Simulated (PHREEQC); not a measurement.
Part of a PHREEQC output (ion-association model, wateq4f.dat) (species under 1e-09 mol/kgw left out):

```
Initial solution 1.

-----------------------------Solution composition------------------------------

	Elements           Molality       Moles

	B                 1.200e-03   1.200e-03
	C(4)              7.200e-02   7.200e-02
	K                 7.200e-02   7.200e-02
	Na                6.000e-04   6.000e-04

----------------------------Description of solution----------------------------

                                       pH  =   8.259      Charge balance
                                       pe  =   4.000
                        Activity of water  =   0.998
                 Ionic strength (mol/kgw)  =   7.372e-02
                       Mass of water (kg)  =   1.000e+00
                 Total alkalinity (eq/kg)  =   7.260e-02
                       Total CO2 (mol/kg)  =   7.200e-02
                       Temperature (°C)  =  25.00
                  Electrical balance (eq)  =   1.664e-11
 Percent error, 100*(Cat-|An|)/(Cat+|An|)  =   0.00
                               Iterations  =   6
                                  Total H  = 1.110861e+02
                                  Total O  = 5.572513e+01

----------------------------Distribution of species----------------------------

                                               Log       Log       Log    mole V
   Species          Molality    Activity  Molality  Activity     Gamma  cm³/mol

   OH-             2.310e-06   1.812e-06    -5.636    -5.742    -0.106     (0)
   H+              6.579e-09   5.512e-09    -8.182    -8.259    -0.077      0.00
   H2O             5.551e+01   9.975e-01     1.744    -0.001     0.000     18.07
B             1.200e-03
   H3BO3           1.055e-03   1.073e-03    -2.977    -2.970     0.007     (0)
   H2BO3-          1.453e-04   1.120e-04    -3.838    -3.951    -0.113     (0)
C(4)          7.200e-02
   HCO3-           7.015e-02   5.657e-02    -1.154    -1.247    -0.093     (0)
   CO3-2           1.138e-03   4.812e-04    -2.944    -3.318    -0.374     (0)
   CO2             6.910e-04   7.028e-04    -3.161    -3.153     0.007     (0)
   NaHCO3          1.453e-05   1.478e-05    -4.838    -4.830     0.007     (0)
   NaCO3-          5.164e-06   4.164e-06    -5.287    -5.381    -0.093     (0)
K             7.200e-02
   K+              7.200e-02   5.661e-02    -1.143    -1.247    -0.104     (0)
Na            6.000e-04
   Na+             5.803e-04   4.646e-04    -3.236    -3.333    -0.097     (0)
   NaHCO3          1.453e-05   1.478e-05    -4.838    -4.830     0.007     (0)
   NaCO3-          5.164e-06   4.164e-06    -5.287    -5.381    -0.093     (0)

------------------------------Saturation indices-------------------------------

  Phase               SI** log IAP   log K(298 K,   1 atm)

  CO2(g)           -1.69     -3.15   -1.47  CO2
  H2(g)           -24.52    -27.67   -3.15  H2
  H2O(g)           -1.51     -0.00    1.51  H2O
  Nahcolite        -4.03     -4.58   -0.55  NaHCO3
  Natron           -8.68     -9.99   -1.31  Na2CO3:10H2O
  O2(g)           -34.16    -37.05   -2.89  O2
  Thermonatrite   -10.11     -9.98    0.12  Na2CO3:H2O
  Trona           -13.77    -14.57   -0.80  NaHCO3:Na2CO3:2H2O

**For a gas, SI = log10(fugacity). Fugacity = pressure * phi / 1 atm.
  For ideal gases, phi = 1.
```

**Question.** What share of the C does its main species hold, and what mean charge does dissolved C carry?

**Answer.** HCO3- holds 97 % of the C; over all its species the charge per C is -1.01.

Precipitation was switched off in this run. Rows of some solids may be left out of the saturation table. The pe isn't typed and stays at its default of 4, so the indices of metals, sulfur and redox gases mean little.
